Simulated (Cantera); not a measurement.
A freely propagating, adiabatic, planar premixed flame of CH₄ : CO : O₂ : N₂ = 1 : 0.039 : 2.84 : 11.9 (molar parts), unburnt at 475 K and 2930 Torr; mixture-averaged transport, grid criteria slope 0.08 and curve 0.16, no radiation.

Computed with Cantera and GRI-Mech 3.0 (53 species, 325 reactions). Burning velocities carry a grid error of a few per cent, more on coarse grids.

Task: How do the results move with these cheaper or finer settings: unity-Lewis-number transport; multicomponent transport; multicomponent+Soret transport; grid criteria slope 0.5, curve 1; grid criteria slope 0.25, curve 0.5; grid criteria slope 0.03, curve 0.06?

Result: 
```json
[
 {"setting": "as above", "laminar burning velocity": "21.1 cm/s", "thermal thickness": "0.251 mm", "peak x(CH₂CO)": "8.47e-5", "peak x(H₂O₂)": "4.87e-5", "grid points": "130"},
 {"setting": "unity-Lewis-number transport", "laminar burning velocity": "21.0 cm/s", "thermal thickness": "0.235 mm", "peak x(CH₂CO)": "5.91e-5", "peak x(H₂O₂)": "1.70e-5", "grid points": "132"},
 {"setting": "multicomponent transport", "laminar burning velocity": "21.4 cm/s", "thermal thickness": "0.252 mm", "peak x(CH₂CO)": "8.64e-5", "peak x(H₂O₂)": "4.74e-5", "grid points": "130"},
 {"setting": "multicomponent+Soret transport", "laminar burning velocity": "21.1 cm/s", "thermal thickness": "0.254 mm", "peak x(CH₂CO)": "8.55e-5", "peak x(H₂O₂)": "4.74e-5", "grid points": "130"},
 {"setting": "grid criteria slope 0.5, curve 1", "laminar burning velocity": "23.0 cm/s", "thermal thickness": "0.275 mm", "peak x(CH₂CO)": "8.37e-5", "peak x(H₂O₂)": "5.18e-5", "grid points": "35"},
 {"setting": "grid criteria slope 0.25, curve 0.5", "laminar burning velocity": "22.0 cm/s", "thermal thickness": "0.260 mm", "peak x(CH₂CO)": "8.49e-5", "peak x(H₂O₂)": "4.91e-5", "grid points": "57"},
 {"setting": "grid criteria slope 0.03, curve 0.06", "laminar burning velocity": "20.8 cm/s", "thermal thickness": "0.248 mm", "peak x(CH₂CO)": "8.48e-5", "peak x(H₂O₂)": "4.81e-5", "grid points": "329"}
]
```
The base run took roughly 16 core-seconds.
Unity Lewis numbers drop preferential diffusion, which matters most where H2 and H carry the flame; Soret adds thermal diffusion.
